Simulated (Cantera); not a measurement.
Cantera run:

```python
import numpy as np
import cantera as ct

gas_names = """
    C CCL CCL2 CCL3 CCL4 CH CHCL CHCL3 CH2 CH2CL2 CH3 CH3CL CH4 C2 C2CL2 C2CL4 C2CL6 C2H C2HCL
    C2H2,acetylene C2H2,vinylidene C2H3,vinyl C2H4 C2H5 C2H6 C3 C3H3,propargyl C3H4,allene C3H4,propyne
    C3H4,cyclo- C3H5,allyl C3H6,propylene C3H6,cyclo- C3H7,n-propyl C3H7,i-propyl C3H8 C4 C4H2
    C4H4,1,3-cyclo- C4H6,butadiene C4H6,2-butyne C4H6,cyclo- C4H8,1-butene C4H8,cis2-buten
    C4H8,tr2-butene C4H8,isobutene C4H8,cyclo- C4H9,n-butyl C4H9,i-butyl C4H9,s-butyl C4H9,t-butyl
    C4H10,isobutane C4H10,n-butane C5 C5H6,1,3cyclo- C5H8,cyclo- C5H10,1-pentene C5H10,cyclo-
    C5H11,pentyl C5H11,t-pentyl C5H12,n-pentane C5H12,i-pentane CH3C(CH3)2CH3 C6H2 C6H5,phenyl C6H6
    C6H10,cyclo- C6H12,1-hexene C6H12,cyclo- C6H13,n-hexyl C7H7,benzyl C7H8 C7H14,1-heptene
    C7H15,n-heptyl C7H16,n-heptane C8H8,styrene C8H10,ethylbenz C8H16,1-octene C8H17,n-octyl
    C8H18,isooctane C8H18,n-octane C9H19,n-nonyl C10H8,naphthale C10H21,n-decyl C12H9,o-bipheny
    C12H10,bipheny CL CL2 H HCL H2 Ti TiCL TiCL2 TiCL3 TiCL4
""".split()
cond_names = """
    C(gr) C6H6(L) C7H8(L) C8H18(L),n-octa Ti(a) Ti(b) Ti(L) TiC(s) TiC(L) TiCL2(s) TiCL3(s) TiCL4(L)
""".split()


def load(file, names, dense=False):
    # The tables refer to 1 bar. Condensed volumes are neglected.
    table = {s.name: s for s in ct.Species.list_from_file(file)}
    out = []
    for n in names:
        d = dict(table[n].input_data)
        d["thermo"] = dict(d["thermo"], **{"reference-pressure": 1e5})
        if dense:
            d["equation-of-state"] = {"model": "constant-volume", "density": "1e6 g/cm^3"}
        out.append(ct.Species.from_dict(d))
    return out


gas = ct.Solution(thermo="ideal-gas", species=load("nasa_gas.yaml", gas_names))
cond = {s.name: ct.Solution(thermo="fixed-stoichiometry", species=[s], name=s.name)
        for s in load("nasa_condensed.yaml", cond_names, dense=True)}
atoms = {
    'TiCl4': {'Ti': 1, 'CL': 4},
    'C3H8': {'C': 3, 'H': 8},
    'H2': {'H': 2},
    'CH4': {'C': 1, 'H': 4},
}
top_T = {'C(gr)': 4500, 'TiCL2(s)': 1300, 'TiCL3(s)': 1000}  # K; cautious upper limits of use, not melting points


def equilibrate(T, P, feed):
    n = {}
    for name, mol in feed.items():
        for a, k in atoms[name].items():
            n[a] = n.get(a, 0.0) + k * mol
    gas.TPX = T, P, n
    mass = sum(n.values()) * gas.mean_molecular_weight
    gas.equilibrate("TP")
    valid = [c for c in cond.values() if c.min_temp <= T <= top_T.get(c.name, c.max_temp)]
    mix = ct.Mixture([(gas, mass / gas.mean_molecular_weight)] + [(c, 0.0) for c in valid])
    mix.T, mix.P = T, P
    mix.equilibrate("TP", solver="vcs", rtol=1e-11, max_steps=5000)
    return mix


results = []
feed = {'TiCl4': 1, 'C3H8': 0.28, 'H2': 200, 'CH4': 0.23}  # mol
P = 5000  # Pa
for T in [1123, 1223, 1323, 1423, 1523, 1623, 1723, 1823, 1923, 2023, 2123, 2223]:
    mix = equilibrate(T, P, feed)
    results.append((T, P, feed, dict(zip(mix.species_names, mix.species_moles))))

top = {s: max(r[3][s] / sum(r[3][g] for g in gas_names) for r in results) for s in gas_names}
cols = sorted((s for s in top if top[s] > 0.0001), key=lambda s: -top[s])[:5]
seen = [c for c in cond_names if any(r[3].get(c, 0) > 1e-12 for r in results)]
print("log10 of partial pressures in bar; condensed amounts in mol")
print(f"{'T/K':>10s}" + "".join(f"{s[:9]:>10s}" for s in cols + seen))
for T, P, feed, n in results:
    ng = sum(n[g] for g in gas_names)
    print(f"{T:10.4g}" + "".join(f"{np.log10(max(n[s] / ng * P / 1e5, 1e-99)):10.3f}" for s in cols)
          + "".join(f"{n.get(c, 0):10.4g}" for c in seen))
```

Output:

```
log10 of partial pressures in bar; condensed amounts in mol
       T/K        H2         H       HCL        CL       CH4     C(gr)    TiC(s)
      1123    -1.310    -8.026    -3.009    -9.776    -4.737         0    0.9955
      1223    -1.310    -7.177    -3.008    -8.940    -4.759         0    0.9991
      1323    -1.310    -6.455    -3.008    -8.229    -4.787  0.003475    0.9997
      1423    -1.310    -5.833    -3.008    -7.617    -5.039   0.03151    0.9998
      1523    -1.310    -5.291    -3.008    -7.085    -5.257    0.0428    0.9999
      1623    -1.310    -4.815    -3.008    -6.617    -5.449   0.04156    0.9999
      1723    -1.310    -4.394    -3.008    -6.203    -5.618   0.02395    0.9999
      1823    -1.311    -4.019    -3.009    -5.834    -5.828         0    0.9998
      1923    -1.312    -3.682    -3.010    -5.504    -6.117         0    0.9996
      2023    -1.313    -3.378    -3.012    -5.206    -6.382         0    0.9993
      2123    -1.317    -3.104    -3.017    -4.938    -6.623         0    0.9983
      2223    -1.322    -2.854    -3.024    -4.695    -6.842         0    0.9957
```

Cantera equilibrium calculation (NASA polynomials, part measured and part estimated; ideal gas, pure solids and liquids). TiC: taken at fixed stoichiometry.
